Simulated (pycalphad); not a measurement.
Source of the numbers: pycalphad with the COST 507 light-alloy database (1999); pressure 1 atm. No gas phase is included, though pure Mg would boil below 1477 K. The database dates from 1999; later assessments differ in places, in temperatures and in the compounds included.

Problem. Which phases does Fe-2 at.% Mg hold at 1108 K, with what compositions and amounts?

Solution. bcc with 0.05 at.% Mg and liquid with 99.95 at.% Mg. The lever rule gives (2 − 0.0)/(100.0 − 0.0) = 0.02 of liquid and 0.98 of bcc.

Problem. Which phases does Fe-64 at.% Mg hold at 1347 K, with what compositions and amounts?

Solution. fcc with 0.19 at.% Mg and liquid with 99.79 at.% Mg. The lever rule gives (64 − 0.2)/(99.8 − 0.2) = 0.64 of liquid and 0.36 of fcc.

Problem. Which phases does Fe-17 at.% Mg hold at 1477 K, with what compositions and amounts?

Solution. fcc with 0.30 at.% Mg and liquid with 99.62 at.% Mg. The lever rule gives (17 − 0.3)/(99.6 − 0.3) = 0.17 of liquid and 0.83 of fcc.

Problem. Which phases does Fe-37 at.% Mg hold at 935 K, with what compositions and amounts?

Solution. bcc with 0.01 at.% Mg and liquid with 99.99 at.% Mg. The lever rule gives (37 − 0.0)/(100.0 − 0.0) = 0.37 of liquid and 0.63 of bcc.
